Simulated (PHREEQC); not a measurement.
PHREEQC input (ion-association model, wateq4f.dat):

```
SOLUTION_SPECIES
  PO4-3 + 3H+ = H3PO4  # constants of phreeqc.dat
    -log_k 21.721
    -delta_h -10.1 kJ
SOLUTION 1
  temp 25
  units mol/kgw
  pH 7 charge
  P 0.0013
  K 0.0039
END
```

Output (species under 1e-12 mol/kgw left out):

```
Initial solution 1.

-----------------------------Solution composition------------------------------

	Elements           Molality       Moles

	K                 3.900e-03   3.900e-03
	P                 1.300e-03   1.300e-03

----------------------------Description of solution----------------------------

                                       pH  =  11.048      Charge balance
                                       pe  =   4.000
                        Activity of water  =   1.000
                 Ionic strength (mol/kgw)  =   5.365e-03
                       Mass of water (kg)  =   1.000e+00
                 Total alkalinity (eq/kg)  =   2.600e-03
                       Temperature (°C)  =  25.00
                  Electrical balance (eq)  =  -2.065e-12
 Percent error, 100*(Cat-|An|)/(Cat+|An|)  =  -0.00
                               Iterations  =  10
                                  Total H  = 1.110149e+02
                                  Total O  = 5.551263e+01

----------------------------Distribution of species----------------------------

                                               Log       Log       Log    mole V
   Species          Molality    Activity  Molality  Activity     Gamma  cm³/mol

   OH-             1.211e-03   1.119e-03    -2.917    -2.951    -0.034     (0)
   H+              9.603e-12   8.948e-12   -11.018   -11.048    -0.031      0.00
   H2O             5.551e+01   9.999e-01     1.744    -0.000     0.000     18.07
K             3.900e-03
   K+              3.893e-03   3.597e-03    -2.410    -2.444    -0.034     (0)
   KHPO4-          6.703e-06   6.212e-06    -5.174    -5.207    -0.033     (0)
P             1.300e-03
   HPO4-2          1.204e-03   8.857e-04    -2.919    -3.053    -0.133     (0)
   PO4-3           8.906e-05   4.463e-05    -4.050    -4.350    -0.300     (0)
   KHPO4-          6.703e-06   6.212e-06    -5.174    -5.207    -0.033     (0)
   H2PO4-          1.377e-07   1.276e-07    -6.861    -6.894    -0.033     (0)

------------------------------Saturation indices-------------------------------

  Phase               SI** log IAP   log K(298 K,   1 atm)

  H2(g)           -30.10    -33.25   -3.15  H2
  H2O(g)           -1.51     -0.00    1.51  H2O
  O2(g)           -22.99    -25.89   -2.89  O2

**For a gas, SI = log10(fugacity). Fugacity = pressure * phi / 1 atm.
  For ideal gases, phi = 1.
```

Precipitation was switched off in this run. Species that the database lacks are ignored. H3PO4, which wateq4f.dat lacks, is added to it with the constant of phreeqc.dat. Rows of some solids may be left out of the saturation table. The pe isn't typed and stays at its default of 4, so the indices of metals, sulfur and redox gases mean little.
